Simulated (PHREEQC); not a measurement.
Alkaline etch or developer (model solution)

A solution holds 0.0023 mol NH3, 0.00015 mol H4SiO4 and 0.00034 mol (CH3)4NCl per kg of water, at 61 °C. Closed to the air; pH follows from the charge balance.

Equilibrium calculation in PHREEQC: ion-association model, phreeqc.dat.

Q: Give the saturation index SI = log(IAP/K) of Quartz (SiO2), SiO2(a) (SiO2), Chalcedony (SiO2), before anything precipitates. Which could form?

A: Quartz -0.54; SiO2(a) -1.60; Chalcedony -0.87. All of them are undersaturated. (pH 9.22.)

(CH3)4N+ isn't in the database: it is added as a free cation with an ion size of 4 Å. Away from 25 °C the constants follow the database's enthalpies or fits; those with neither stay at their 25 °C values.
